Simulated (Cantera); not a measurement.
Premixed flame

A freely propagating, adiabatic, planar premixed flame of 6.54 % C2H4, 16.3 % O2, 77.1 % N2, equivalence ratio 1.2, unburnt at 450 K and 0.120 bar; unity-Lewis-number transport, grid criteria slope 0.08 and curve 0.16, no radiation.

Detailed kinetics in Cantera: GRI-Mech 3.0 (53 species, 325 reactions). GRI-Mech 3.0 was tuned for natural gas; its chemistry of ethylene as a main component is partial and can be far from experiment. Unity Lewis numbers drop preferential diffusion, which matters most where H2 and H carry the flame. Burning velocities carry a grid error of a few per cent, more on coarse grids.

```tsv
z (mm)	T (K)	u (m/s)	x C2H4	x O2	x C2H	x CH2O	x CO2	x NO
-7.41	450	0.994	0.0654	0.163	<1e-8	1.63e-7	8.83e-7	<1e-8
-4.94	451	0.996	0.0653	0.163	<1e-8	3.07e-6	1.67e-5	<1e-8
-3.70	455	1.00	0.0651	0.163	<1e-8	1.60e-5	8.73e-5	<1e-8
-2.47	490	1.08	0.0634	0.160	<1e-8	0.000130	0.000738	8.17e-8
-1.23	858	1.93	0.0442	0.124	<1e-8	0.00103	0.00807	2.07e-6
-0.617	1281	2.94	0.0207	0.0802	1.98e-7	0.000904	0.0182	5.71e-6
0	1631	3.82	0.00391	0.0414	3.04e-6	0.000271	0.0303	1.15e-5
0.617	1777	4.19	0.000220	0.0217	2.04e-6	4.47e-5	0.0415	1.83e-5
1.23	1807	4.26	5.45e-6	0.0152	1.73e-7	2.76e-6	0.0498	2.26e-5
2.47	1825	4.30	<1e-8	0.0121	<1e-8	<1e-8	0.0582	2.58e-5
4.94	1844	4.34	<1e-8	0.0108	<1e-8	<1e-8	0.0622	2.83e-5
9.88	1872	4.40	<1e-8	0.0101	<1e-8	<1e-8	0.0632	3.21e-5
19.8	1914	4.48	<1e-8	0.00913	<1e-8	<1e-8	0.0640	3.90e-5
```
x: mole fraction of selected species; z is measured from the peak of heat release.

```json
{
  "laminar_burning_velocity": "99.4 cm/s",
  "thermal_thickness": "2.47 mm",
  "peak x(C2H)": "3.69e-6",
  "peak x(CH2O)": "0.00115",
  "grid_points": "162"
}
```
